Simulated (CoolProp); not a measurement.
A single-stage vapour-compression cycle with the fluid: evaporating at 258.15 K (dew point), condensing at 289.15 K (bubble point), superheat 8 K, subcooling 2 K, compressor efficiency 0.8, no pressure losses. The same conditions are run with several fluids, on thermodynamics alone (safety and materials aside).

Computed with CoolProp (reference Helmholtz-energy equation of state of each fluid (R11: Jacobsen 1992; R22: Kamei 1995; trans-2-butene: Lemmon 2005; CF3OCH3 (HFE-143m): Akasaka 2012; n-pentane: Thol 2019; isobutene: Lemmon 2005)).

```
fluid               cooling COP  pressure ratio  discharge temperature (K)  refrigerating effect (kJ/kg)  volumetric capacity (kJ/m³)
------------------  -----------  --------------  -------------------------  ----------------------------  ---------------------------
R11                        6.14            3.78                      317.4                           174                          221
R22                        5.85            2.74                      322.6                             …                         2330
trans-2-butene             6.08            3.30                      308.5                           367                          505
CF3OCH3 (HFE-143m)         5.90            3.01                      305.1                           175                         1220
n-pentane                  6.11            4.10                      302.3                             …                          133
isobutene                     …               …                      306.6                           346                          662
```

Fill in the missing entries.


- R22, refrigerating effect (kJ/kg): 188
- n-pentane, refrigerating effect (kJ/kg): 344
- isobutene, cooling COP: 6.04
- isobutene, pressure ratio: 3.14
